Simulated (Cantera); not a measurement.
Input: 1 mol TiCl₄, 1.2 mol H₂, a varied amount of N₂, equilibrated at 0.00133 bar.

Cantera equilibrium calculation (NASA polynomials, part measured and part estimated; ideal gas, pure solids and liquids). Candidate condensed phases: NH₄Cl, Ti, TiCl₂, TiCl₃, TiCl₄, TiN; 17 gas species. The tables' values for TiCl₂ are old estimates. TiN: taken at fixed stoichiometry. The numbers say what is thermodynamically allowed, not how fast it happens.

Stable condensed phases, one row left out:

```
T in K \ n(N₂) in mol
          8 15 23 30 38 45 53 60 68 75
   2198   A  A  A  A  A  A  A  A  A  A
   2148   A  A  A  A  A  A  A  A  A  A
   2048   A  A  A  A  A  A  A  B  B  B
   1998   A  B  B  B  B  B  B  B  B  B
   1948   B  B  B  B  B  B  B  B  B  B
   1898   B  B  B  B  B  B  B  B  B  B
   1848   B  B  B  B  B  B  B  B  B  B
   1798   B  B  B  B  B  B  B  B  B  B
   1748   B  B  B  B  B  B  B  B  B  B
   1698   B  B  B  B  B  B  B  B  B  B
   1648   B  B  B  B  B  B  B  B  B  B
   1598   B  B  B  B  B  B  B  B  B  B
```

A: gas only; B: TiN.

Give the row for 2098 K.

8: gas only; 15: gas only; 23: gas only; 30: gas only; 38: gas only; 45: gas only; 53: gas only; 60: gas only; 68: gas only; 75: gas only.
